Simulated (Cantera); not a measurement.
A perfectly stirred reactor is fed with C2H6 : O2 : N2 = 1 : 1.94 : 7.31 (molar parts), equivalence ratio 1.8, at 9.87 atm; it is adiabatic with a 323 K inlet, and is followed from long to short residence time, starting on the burning branch (τ in s: 0.065, 0.022, 0.0075, 0.0026, 0.00087, 0.0003, 0.0001, 3.4e-05, 1.2e-05).

Cantera simulation using GRI-Mech 3.0 (53 species, 325 reactions); the numbers are that mechanism's predictions, not measurements.

x: mole fraction; the columns are a selection and need not sum to one.

| τ (s) | T (K) | x C2H6 | x O2 | x NO2 | x N2O | x C2H2 | x HO2 | x CH2 |
|---|---|---|---|---|---|---|---|---|
| 0.065 | 1826 | 1.36e-5 | 0.000345 | 1.43e-11 | 9.79e-10 | 0.00806 | 1.44e-7 | 1.17e-7 |
| 0.022 | 1835 | 3.24e-5 | 0.000834 | 3.95e-11 | (withheld) | 0.0105 | 3.81e-7 | 2.79e-7 |
| 0.0075 | 1833 | 7.78e-5 | 0.00189 | 9.24e-11 | (withheld) | 0.0123 | 1.03e-6 | 6.20e-7 |
| 0.0026 | 1813 | 0.000190 | 0.00394 | 1.87e-10 | (withheld) | 0.0131 | 2.94e-6 | 1.23e-6 |
| 0.00087 | 1766 | 0.000500 | 0.00794 | 3.49e-10 | (withheld) | 0.0123 | 9.50e-6 | 2.11e-6 |
| 0.00030 | 1673 | 0.00159 | 0.0171 | 5.56e-10 | (withheld) | 0.00824 | 3.56e-5 | 2.43e-6 |
| 0.00010 | 323 | 0.0976 | 0.189 | <1e-12 | <1e-12 | <1e-12 | <1e-12 | <1e-12 |
| 3.4e-5 | 323 | 0.0976 | 0.189 | <1e-12 | <1e-12 | <1e-12 | <1e-12 | <1e-12 |
| 1.2e-5 | 323 | 0.0976 | 0.189 | <1e-12 | <1e-12 | <1e-12 | <1e-12 | <1e-12 |

What belongs in the gaps?


- 0.022, x N2O: 2.32e-9
- 0.0075, x N2O: 5.46e-9
- 0.0026, x N2O: 1.24e-8
- 0.00087, x N2O: 2.79e-8
- 0.00030, x N2O: 6.41e-8
